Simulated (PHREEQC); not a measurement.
Hard or scaling water: an equilibrium model

Consider water at 25 °C with 0.0014 mol/kgw MgCl2, 0.13 mol/kgw NaHCO3 and 1.2e-06 mol/kgw H4SiO4. Closed to the air; pH follows from the charge balance.

Computed with PHREEQC (ion-association model, phreeqc.dat).

Q: Give the saturation index SI = log(IAP/K) of SiO2(a) (SiO2), Halite (NaCl), before anything precipitates. Which could form?

A: SiO2(a) -3.20; Halite -5.27. All of them are undersaturated. (pH 7.97.)
